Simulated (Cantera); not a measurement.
What does this Cantera script print?

```python
import numpy as np
import cantera as ct

gas_names = """
    C CCL CCL2 CCL3 CCL4 CH CHCL CHCL3 CH2 CH2CL2 CH3 CH3CL CH4 C2 C2CL2 C2CL4 C2CL6 C2H C2HCL
    C2H2,acetylene C2H2,vinylidene C2H3,vinyl C2H4 C2H5 C2H6 C3 C3H3,propargyl C3H4,allene C3H4,propyne
    C3H4,cyclo- C3H5,allyl C3H6,propylene C3H6,cyclo- C3H7,n-propyl C3H7,i-propyl C3H8 C4 C4H2
    C4H4,1,3-cyclo- C4H6,butadiene C4H6,2-butyne C4H6,cyclo- C4H8,1-butene C4H8,cis2-buten
    C4H8,tr2-butene C4H8,isobutene C4H8,cyclo- C4H9,n-butyl C4H9,i-butyl C4H9,s-butyl C4H9,t-butyl
    C4H10,isobutane C4H10,n-butane C5 C5H6,1,3cyclo- C5H8,cyclo- C5H10,1-pentene C5H10,cyclo-
    C5H11,pentyl C5H11,t-pentyl C5H12,n-pentane C5H12,i-pentane CH3C(CH3)2CH3 C6H2 C6H5,phenyl C6H6
    C6H10,cyclo- C6H12,1-hexene C6H12,cyclo- C6H13,n-hexyl C7H7,benzyl C7H8 C7H14,1-heptene
    C7H15,n-heptyl C7H16,n-heptane C8H8,styrene C8H10,ethylbenz C8H16,1-octene C8H17,n-octyl
    C8H18,isooctane C8H18,n-octane C9H19,n-nonyl C10H8,naphthale C10H21,n-decyl C12H9,o-bipheny
    C12H10,bipheny CL CL2 H HCL H2 Si SiC SiC2 SiC4H12 SiCL SiCL2 SiCL3 SiCL4 SiH SiHCL3 SiH2 SiH2CL2
    SiH3 SiH3CL SiH4 Si2 Si2C Si3
""".split()
cond_names = """
    C(gr) C6H6(L) C7H8(L) C8H18(L),n-octa Si(cr) Si(L) SiC(b)
""".split()


def load(file, names, dense=False):
    # The tables refer to 1 bar. Condensed volumes are neglected.
    table = {s.name: s for s in ct.Species.list_from_file(file)}
    out = []
    for n in names:
        d = dict(table[n].input_data)
        d["thermo"] = dict(d["thermo"], **{"reference-pressure": 1e5})
        if dense:
            d["equation-of-state"] = {"model": "constant-volume", "density": "1e6 g/cm^3"}
        out.append(ct.Species.from_dict(d))
    return out


gas = ct.Solution(thermo="ideal-gas", species=load("nasa_gas.yaml", gas_names))
cond = {s.name: ct.Solution(thermo="fixed-stoichiometry", species=[s], name=s.name)
        for s in load("nasa_condensed.yaml", cond_names, dense=True)}
atoms = {
    'CH3SiCl3': {'C': 1, 'H': 3, 'Si': 1, 'CL': 3},
    'C2H2': {'C': 2, 'H': 2},
    'H2': {'H': 2},
}
top_T = {'C(gr)': 4500, 'SiC(b)': 3050}  # K; cautious upper limits of use, not melting points


def equilibrate(T, P, feed):
    n = {}
    for name, mol in feed.items():
        for a, k in atoms[name].items():
            n[a] = n.get(a, 0.0) + k * mol
    gas.TPX = T, P, n
    mass = sum(n.values()) * gas.mean_molecular_weight
    gas.equilibrate("TP")
    valid = [c for c in cond.values() if c.min_temp <= T <= top_T.get(c.name, c.max_temp)]
    mix = ct.Mixture([(gas, mass / gas.mean_molecular_weight)] + [(c, 0.0) for c in valid])
    mix.T, mix.P = T, P
    mix.equilibrate("TP", solver="vcs", rtol=1e-11, max_steps=5000)
    return mix


results = []
feed = {'CH3SiCl3': 1, 'C2H2': 0.27, 'H2': 1400}  # mol
T = 1525  # K
P = 13332.2  # Pa
mix = equilibrate(T, P, feed)
results.append((T, P, feed, dict(zip(mix.species_names, mix.species_moles))))
x = sorted(zip(gas.X, gas.species_names), reverse=True)
print(f"T = {T:g} K  P = {P:g} Pa  gas = {mix.phase_moles(0):.4g} mol")
print("   x: " + "  ".join(f"{s} {v:.3e}" for v, s in x if v > 1e-06))
print("   condensed (mol): " + ("  ".join(f"{mix.phase(i).name} {mix.phase_moles(i):.4g}"
      for i in range(1, mix.n_phases) if mix.phase_moles(i) > 1e-12) or "none"))
```

Output:

```
T = 1525 K  P = 13332.2 Pa  gas = 1403 mol
   x: H2 9.975e-01  HCL 2.138e-03  CH4 3.026e-04  H 6.471e-05  C2H2,acetylene 1.206e-05
   condensed (mol): C(gr) 0.08026  SiC(b) 0.9998
```

Cantera equilibrium calculation (NASA polynomials, part measured and part estimated; ideal gas, pure solids and liquids). The feed counts by its element totals alone.
